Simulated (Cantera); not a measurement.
A Cantera script and what it prints.

```python
import numpy as np
import cantera as ct

gas_names = [...]  # 91 gases of nasa_gas.yaml made of C, Cl, H
cond_names = """
    C(gr) C6H6(L) C7H8(L) C8H18(L),n-octa
""".split()


# ... load() reads the species with a 1 bar reference pressure and builds the phases ...
atoms = {
    'CCl4': {'C': 1, 'CL': 4},
    'H2': {'H': 2},
}
top_T = {'C(gr)': 4500}  # K; cautious upper limits of use, not melting points


# ... equilibrate(T, P, feed) seeds the gas with the atoms and calls Mixture.equilibrate('TP', solver="vcs", rtol=1e-11, max_steps=5000) ...
results = []
feed = {'CCl4': 1, 'H2': 0.36}  # mol
T = 1973.15  # K
P = 68000  # Pa
mix = equilibrate(T, P, feed)
results.append((T, P, feed, dict(zip(mix.species_names, mix.species_moles))))
print(gas.report(threshold=1e-06))
for i in range(1, mix.n_phases):
    print(f"{mix.phase(i).name:16s} {mix.phase_moles(i):12.5e} mol")
```

Output:

```
       temperature   1973.2 K
          pressure   68000 Pa
           density   0.19391 kg/m^3
  mean mol. weight   46.783 kg/kmol
   phase of matter   gas

                          1 kg             1 kmol
                     ---------------   ---------------
          enthalpy        1.7493e+06        8.1839e+07  J
   internal energy        1.3987e+06        6.5433e+07  J
           entropy              5452        2.5506e+05  J/K
    Gibbs function       -9.0083e+06       -4.2144e+08  J
 heat capacity c_p            642.58             30062  J/K
 heat capacity c_v            464.86             21748  J/K

                      mass frac. Y      mole frac. X     chem. pot. / RT
                     ---------------   ---------------   ---------------
              CCL2        2.7001e-05        1.5235e-05           -35.654
              CCL3        2.4686e-05        9.7572e-06           -52.113
              CCL4        8.8496e-06        2.6917e-06           -68.572
             C2CL2         0.0003494        0.00017221            -38.39
                CL           0.34163           0.45085           -16.459
               CL2            0.4738           0.31264           -32.918
                 H        2.2644e-08         1.051e-06           -17.263
               HCL           0.18416           0.23631           -33.722
     [  +83 minor]        2.2377e-06        1.4391e-06

C(gr)             9.98860e-01 mol
```

Cantera equilibrium calculation (NASA polynomials, part measured and part estimated; ideal gas, pure solids and liquids).
